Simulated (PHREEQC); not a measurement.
0.028 mol of Quartz (SiO2) reacts with 1 kg of water at 40 °C by the database's rate law, with 5.5 m² per mol, salt factor 1. Oxygen is held at 0.21 atm. CO2 is held at log p = -2.5 (atm). Nothing may precipitate in this run.

Computed with PHREEQC (ion-association model, phreeqc.dat).

Task: Predict SI of Quartz at time (s) = 1000000, 1580000, 1.00e7.

Result: 
| time (s) | SI of Quartz |
|---|---|
| 1000000 | -3.98 |
| 1580000 | -3.78 |
| 1.00e7 | -2.98 |

Constants without temperature data keep their 25 °C values here.
